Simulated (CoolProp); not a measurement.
The fluid at 293.15 K and 0.0836 MPa (gas) is heated at constant pressure to 344.9 K. The same conditions are run with several fluids, on thermodynamics alone (safety and materials aside).

Values from CoolProp's reference Helmholtz-energy equation of state of each fluid (R404A: Lemmon 2003; R1123: Akasaka 2020; R410A: Lemmon 2003; n-butane: Bücker 2006; methane: Setzmann 1991). Blends and air are pseudo-pure fits.

Rank R404A, R1123, R410A, n-butane, methane by heat (kJ/kg), highest first.

methane (118), n-butane (93.7), R404A (47.1), R1123 (45.7), R410A (43.9)

```
fluid     final density (kg/m³)
--------  ---------------------
R404A                      2.87
R1123                      2.40
R410A                      2.13
n-butane                   1.72
methane                   0.468
```
